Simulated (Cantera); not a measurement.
Reactions in the system Cl-Cs-H-N

Source: NASA polynomial tables (part measured, part estimated), evaluated in Cantera. Values are per mole of reaction as written; species without (g) are pure solids or liquids, kept so even where they would boil at 1 bar.

2 Cs + 2 NH4Cl → 8 H(g) + 2 CsCl + N2(g)

| T (K) | ΔH° (kJ) | ΔS° (J/K) | ΔG° (kJ) | log10 K |
|---|---|---|---|---|
| 400 | 1488.1 | 951.8 | 1107.4 | -144.61 |
| 450 | 1489.5 | 955.2 | 1059.7 | -123.01 |
| 500 | 1484.8 | 944.4 | 1012.5 | -105.78 |
| 550 | 1487.9 | 950.4 | 965.2 | -91.66 |
| 600 | 1490.7 | 955.2 | 917.5 | -79.88 |
| 650 | 1493.0 | 959.0 | 869.7 | -69.89 |
| 700 | 1495.0 | 961.9 | 821.6 | -61.31 |
| 750 | 1504.1 | 974.2 | 773.4 | -53.86 |
